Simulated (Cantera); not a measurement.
Source: NASA polynomial tables (part measured, part estimated), evaluated in Cantera. Values are per mole of reaction as written; species without (g) are pure solids or liquids, kept so even where they would boil at 1 bar.

TiCl4(g) + TiCl2 → 2 TiCl3

```csv
T (K),ΔH° (kJ),ΔS° (J/K),ΔG° (kJ),log10 K
300,?,?,?,?
475,-160.5,-151.0,-88.7,9.76
525,-159.4,-148.8,-81.2,8.08
575,-158.3,-146.9,-73.8,6.71
625,?,?,?,?
675,-156.2,-143.5,-59.3,4.59
725,-155.1,-142.0,-52.2,3.76
775,?,?,?,?
825,-153.1,-139.3,-38.1,2.41
875,-152.0,-138.1,-31.2,1.86
925,-151.0,-137.0,-24.3,1.37
975,?,?,?,?
```

Question: Complete the blanks.

Answer: 
- 300, ΔH° (kJ): -164.8
- 300, ΔS° (J/K): -162.5
- 300, ΔG° (kJ): -116.0
- 300, log10 K: 20.20
- 625, ΔH° (kJ): -157.2
- 625, ΔS° (J/K): -145.1
- 625, ΔG° (kJ): -66.5
- 625, log10 K: 5.56
- 775, ΔH° (kJ): -154.1
- 775, ΔS° (J/K): -140.6
- 775, ΔG° (kJ): -45.1
- 775, log10 K: 3.04
- 975, ΔH° (kJ): -150.0
- 975, ΔS° (J/K): -135.9
- 975, ΔG° (kJ): -17.5
- 975, log10 K: 0.94
